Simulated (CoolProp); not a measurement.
Acetone at 261.25 K and 3.65 MPa is throttled through a valve to 0.966 MPa with no heat exchange. Each further row changes one setting.

Model: reference Helmholtz-energy equation of state, Lemmon 2006, in CoolProp. It is a short technical equation, of lower accuracy than the large ones.

```tsv
case	temperature change (K)	final density (kg/m³)
as stated	+1.0	825
outlet pressure 0.29 MPa	+1.3	824
outlet pressure 1.26 MPa	+0.9	825
```
